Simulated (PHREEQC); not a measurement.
Part of a PHREEQC output (ion-association model, wateq4f.dat) (species under 1e-09 mol/kgw left out):

```
Initial solution 1.

-----------------------------Solution composition------------------------------

	Elements           Molality       Moles

	B                 1.300e-02   1.300e-02
	C(4)              9.900e-05   9.900e-05
	Cl                3.200e-04   3.200e-04
	Na                5.180e-04   5.180e-04

----------------------------Description of solution----------------------------

                                       pH  =   7.206      Charge balance
                                       pe  =   4.000
                        Activity of water  =   1.000
                 Ionic strength (mol/kgw)  =   5.181e-04
                       Mass of water (kg)  =   1.000e+00
                 Total alkalinity (eq/kg)  =   1.980e-04
                       Total CO2 (mol/kg)  =   9.900e-05
                       Temperature (°C)  =  20.00
                  Electrical balance (eq)  =  -1.565e-15
 Percent error, 100*(Cat-|An|)/(Cat+|An|)  =  -0.00
                               Iterations  =   4
                                  Total H  = 1.110514e+02
                                  Total O  = 5.554550e+01

----------------------------Distribution of species----------------------------

                                               Log       Log       Log    mole V
   Species          Molality    Activity  Molality  Activity     Gamma  cm³/mol

   OH-             1.119e-07   1.091e-07    -6.951    -6.962    -0.011     (0)
   H+              6.379e-08   6.223e-08    -7.195    -7.206    -0.011      0.00
   H2O             5.551e+01   9.998e-01     1.744    -0.000     0.000     18.05
B             1.300e-02
   H3BO3           1.289e-02   1.289e-02    -1.890    -1.890     0.000     (0)
   H2BO3-          1.115e-04   1.086e-04    -3.953    -3.964    -0.011     (0)
C(4)          9.900e-05
   HCO3-           8.630e-05   8.413e-05    -4.064    -4.075    -0.011     (0)
   CO2             1.261e-05   1.261e-05    -4.899    -4.899     0.000     (0)
   CO3-2           6.305e-08   5.694e-08    -7.200    -7.245    -0.044     (0)
   NaHCO3          2.388e-08   2.388e-08    -7.622    -7.622     0.000     (0)
Cl            3.200e-04
   Cl-             3.200e-04   3.118e-04    -3.495    -3.506    -0.011     (0)
Na            5.180e-04
   Na+             5.180e-04   5.049e-04    -3.286    -3.297    -0.011     (0)
   NaHCO3          2.388e-08   2.388e-08    -7.622    -7.622     0.000     (0)

------------------------------Saturation indices-------------------------------

  Phase               SI** log IAP   log K(293 K,   1 atm)

  CO2(g)           -3.49     -4.90   -1.41  CO2
  H2(g)           -22.41    -25.54   -3.13  H2
  H2O(g)           -1.64     -0.00    1.64  H2O
  Halite           -8.37     -6.80    1.57  NaCl
  Nahcolite        -6.78     -7.37   -0.59  NaHCO3
  Natron          -12.33    -13.84   -1.51  Na2CO3:10H2O
  O2(g)           -40.09    -42.94   -2.85  O2
  Thermonatrite   -14.00    -13.84    0.16  Na2CO3:H2O
  Trona           -20.64    -21.21   -0.57  NaHCO3:Na2CO3:2H2O

**For a gas, SI = log10(fugacity). Fugacity = pressure * phi / 1 atm.
  For ideal gases, phi = 1.
```

**Question.** What share of the C does its main species hold, and what mean charge does dissolved C carry?

**Answer.** HCO3- holds 87 % of the C; over all its species the charge per C is -0.87.

Precipitation was switched off in this run. Rows of some solids may be left out of the saturation table. The pe isn't typed and stays at its default of 4, so the indices of metals, sulfur and redox gases mean little.
